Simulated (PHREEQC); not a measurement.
PHREEQC input (Pitzer model, pitzer.dat):

```
SOLUTION 1
  temp 15
  units mol/kgw
  pH 7 charge
  Cl 1.2
  Na 1.2
  B 0.33
  Br 1.4
  K 1.4
END
```

Output:

```
Initial solution 1.

-----------------------------Solution composition------------------------------

	Elements           Molality       Moles

	B                 3.300e-01   3.300e-01
	Br                1.400e+00   1.400e+00
	Cl                1.200e+00   1.200e+00
	K                 1.400e+00   1.400e+00
	Na                1.200e+00   1.200e+00

----------------------------Description of solution----------------------------

                                       pH  =   4.176      Charge balance
                                       pe  =   4.000
    Specific Conductance (µS/cm,  15°C)  = 138291
                        Density (g/cm³)  =   1.15748
                               Volume (L)  =   1.08610
                        Activity of water  =   0.910
                 Ionic strength (mol/kgw)  =   2.600e+00
                       Mass of water (kg)  =   1.000e+00
                 Total alkalinity (eq/kg)  =   2.376e-12
                       Temperature (°C)  =  15.00
                  Electrical balance (eq)  =  -6.739e-11
 Percent error, 100*(Cat-|An|)/(Cat+|An|)  =  -0.00
                               Iterations  =  15
                         Gamma iterations  =   5
                      Osmotic coefficient  =   0.94351
                         Density of water  =   0.99910
                                  Total H  = 1.120023e+02
                                  Total O  = 5.649615e+01

----------------------------Distribution of species----------------------------

                                                    MacInnes  MacInnes
                                MacInnes       Log       Log       Log    mole V
   Species          Molality    Activity  Molality  Activity     Gamma  cm³/mol

   H+              4.150e-05   6.665e-05    -4.382    -4.176     0.206      0.00
   OH-             1.207e-10   6.196e-11    -9.918   -10.208    -0.290     -0.43
   H2O             5.551e+01   9.103e-01     1.744    -0.041     0.000     18.03
B             3.300e-01
   B(OH)3          3.299e-01   2.197e-01    -0.482    -0.658    -0.177     38.36
   B3O3(OH)4-      3.599e-05   5.694e-06    -4.444    -5.245    -0.801     (0)
   B(OH)4-         5.499e-06   1.731e-06    -5.260    -5.762    -0.502     (0)
   B4O5(OH)4-2     6.946e-09   5.109e-11    -8.158   -10.292    -2.133     (0)
Br            1.400e+00
   Br-             1.400e+00   7.913e-01     0.146    -0.102    -0.248     25.14
Cl            1.200e+00
   Cl-             1.200e+00   6.702e-01     0.079    -0.174    -0.253     19.05
K             1.400e+00
   K+              1.400e+00   8.057e-01     0.146    -0.094    -0.240     10.38
Na            1.200e+00
   Na+             1.200e+00   9.045e-01     0.079    -0.044    -0.123     -0.04

------------------------------Saturation indices-------------------------------

  Phase               SI** log IAP   log K(288 K,   1 atm)

  Borax            -7.04      5.43   12.46  Na2(B4O5(OH)4):8H2O
  Boric_acid,s     -0.63     -0.66   -0.03  B(OH)3
  H2O(g)           -1.81     -0.04    1.77  H2O
  Halite           -1.77     -0.22    1.56  NaCl
  K2B4O7:4H2O      -8.33      5.57   13.91  K2B4O7:4H2O
  KB5O8:4H2O       -3.76      0.91    4.67  KB5O8:4H2O
  NaB5O8:5H2O      -4.97      0.92    5.89  NaB5O8:5H2O
  NaBO2:4H2O       -6.22      3.35    9.57  NaBO2:4H2O
  Sylvite          -1.05     -0.27    0.78  KCl

**For a gas, SI = log10(fugacity). Fugacity = pressure * phi / 1 atm.
  For ideal gases, phi = 1.
```

No solid was allowed to form. Complexes and solids missing from the database can't appear. In brines, pH and single-ion activities rest on the MacInnes convention. Rows of some solids may be left out of the saturation table. The pe isn't typed and stays at its default of 4, so the indices of metals, sulfur and redox gases mean little. Solids whose constants lack an enthalpy keep their 25 °C log K in the table.
